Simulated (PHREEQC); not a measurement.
PHREEQC input (ion-association model, phreeqc.dat):

```
SOLUTION 1
  temp 25
  units mmol/kgw
  pH 7 charge
  P 45
  N(-3) 90
  F 0.11
  Na 0.11
  Cl 0.27
  K 0.27
END
```

Output (species under 1e-10 mol/kgw left out):

```
Initial solution 1.

-----------------------------Solution composition------------------------------

	Elements           Molality       Moles

	Cl                2.700e-04   2.700e-04
	F                 1.100e-04   1.100e-04
	K                 2.700e-04   2.700e-04
	N(-3)             9.000e-02   9.000e-02
	Na                1.100e-04   1.100e-04
	P                 4.500e-02   4.500e-02

----------------------------Description of solution----------------------------

                                       pH  =   7.969      Charge balance
                                       pe  =   4.000
    Specific Conductance (µS/cm,  25°C)  = 8302
                        Density (g/cm³)  =   1.00089
                               Volume (L)  =   1.00507
                        Activity of water  =   0.998
                 Ionic strength (mol/kgw)  =   1.289e-01
                       Mass of water (kg)  =   1.000e+00
                 Total alkalinity (eq/kg)  =   4.500e-02
                       Temperature (°C)  =  25.00
                  Electrical balance (eq)  =  -2.951e-18
 Percent error, 100*(Cat-|An|)/(Cat+|An|)  =  -0.00
                               Iterations  =  10
                                  Total H  = 1.114174e+02
                                  Total O  = 5.568622e+01

----------------------------Distribution of species----------------------------

                                               Log       Log       Log    mole V
   Species          Molality    Activity  Molality  Activity     Gamma  cm³/mol

   OH-             1.267e-06   9.399e-07    -5.897    -6.027    -0.130     -3.66
   H+              1.318e-08   1.074e-08    -7.880    -7.969    -0.089      0.00
   H2O             5.551e+01   9.977e-01     1.744    -0.001     0.000     18.07
Cl            2.700e-04
   Cl-             2.700e-04   2.020e-04    -3.569    -3.695    -0.126     18.38
F             1.100e-04
   F-              1.100e-04   8.161e-05    -3.959    -4.088    -0.130     -1.01
   NaF             3.760e-09   3.873e-09    -8.425    -8.412     0.013      7.26
   HF              1.277e-09   1.315e-09    -8.894    -8.881     0.013     12.50
K             2.700e-04
   K+              2.629e-04   1.959e-04    -3.580    -3.708    -0.128      9.27
   KHPO4-          7.141e-06   5.519e-06    -5.146    -5.258    -0.112     38.57
N(-3)         9.000e-02
   NH4+            8.677e-02   6.266e-02    -1.062    -1.203    -0.141     18.20
   NH3             3.226e-03   3.323e-03    -2.491    -2.478     0.013     24.42
Na            1.100e-04
   Na+             1.070e-04   8.247e-05    -3.971    -4.084    -0.113     -1.04
   NaHPO4-         3.006e-06   2.323e-06    -5.522    -5.634    -0.112     42.77
   NaF             3.760e-09   3.873e-09    -8.425    -8.412     0.013      7.26
P             4.500e-02
   HPO4-2          4.175e-02   1.445e-02    -1.379    -1.840    -0.461      7.95
   H2PO4-          3.235e-03   2.501e-03    -2.490    -2.602    -0.112     33.66
   PO4-3           7.989e-06   6.063e-07    -5.098    -6.217    -1.120    -20.59
   KHPO4-          7.141e-06   5.519e-06    -5.146    -5.258    -0.112     38.57
   NaHPO4-         3.006e-06   2.323e-06    -5.522    -5.634    -0.112     42.77
   H3PO4           3.840e-09   3.956e-09    -8.416    -8.403     0.013     47.41

------------------------------Saturation indices-------------------------------

  Phase               SI** log IAP   log K(298 K,   1 atm)

  H2(g)           -23.99    -27.09   -3.10  H2
  H2O(g)           -1.50     -0.00    1.50  H2O
  Halite           -9.35     -7.78    1.57  NaCl
  NH3(g)           -4.27     -2.48    1.80  NH3
  O2(g)           -35.31    -38.21   -2.89  O2
  Sylvite          -8.30     -7.40    0.90  KCl

**For a gas, SI = log10(fugacity). Fugacity = pressure * phi / 1 atm.
  For ideal gases, phi = 1.
```

This is a speciation only: nothing precipitates in the calculation. Complexes and solids missing from the database can't appear. Rows of some solids may be left out of the saturation table. The pe isn't typed and stays at its default of 4, so the indices of metals, sulfur and redox gases mean little.
